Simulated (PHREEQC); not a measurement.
PHREEQC input (ion-association model, wateq4f.dat):

```
SOLUTION_MASTER_SPECIES
  Tma  Tma+  0  Tma  74.145  # tetramethylammonium, taken as a free cation
SOLUTION_SPECIES
  Tma+ = Tma+
    -log_k 0
    -gamma 4.0 0
SOLUTION 1
  temp 20
  units mol/kgw
  pH 7 charge
  Tma 0.073
END
```

Output (species under 1e-08 mol/kgw left out):

```
Initial solution 1.

-----------------------------Solution composition------------------------------

	Elements           Molality       Moles

	Tma               7.300e-02   7.300e-02

----------------------------Description of solution----------------------------

                                       pH  =  12.928      Charge balance
                                       pe  =   4.000
                        Activity of water  =   0.998
                 Ionic strength (mol/kgw)  =   7.300e-02
                       Mass of water (kg)  =   1.000e+00
                 Total alkalinity (eq/kg)  =   7.300e-02
                       Temperature (°C)  =  20.00
                  Electrical balance (eq)  =  -8.866e-13
 Percent error, 100*(Cat-|An|)/(Cat+|An|)  =  -0.00
                               Iterations  =  10
                                  Total H  = 1.110854e+02
                                  Total O  = 5.557922e+01

----------------------------Distribution of species----------------------------

                                               Log       Log       Log    mole V
   Species          Molality    Activity  Molality  Activity     Gamma  cm³/mol

   OH-             7.300e-02   5.741e-02    -1.137    -1.241    -0.104     (0)
   H2O             5.551e+01   9.975e-01     1.744    -0.001     0.000     18.05
Tma           7.300e-02
   Tma+            7.300e-02   5.786e-02    -1.137    -1.238    -0.101     (0)

------------------------------Saturation indices-------------------------------

  Phase               SI** log IAP   log K(293 K,   1 atm)

  H2(g)           -33.86    -36.98   -3.13  H2
  H2O(g)           -1.64     -0.00    1.64  H2O
  O2(g)           -17.20    -20.05   -2.85  O2

**For a gas, SI = log10(fugacity). Fugacity = pressure * phi / 1 atm.
  For ideal gases, phi = 1.
```

Precipitation was switched off in this run. Species that the database lacks are ignored. (CH3)4N+ isn't in the database: it is added as a free cation with an ion size of 4 Å. Rows of some solids may be left out of the saturation table. The pe isn't typed and stays at its default of 4, so the indices of metals, sulfur and redox gases mean little.
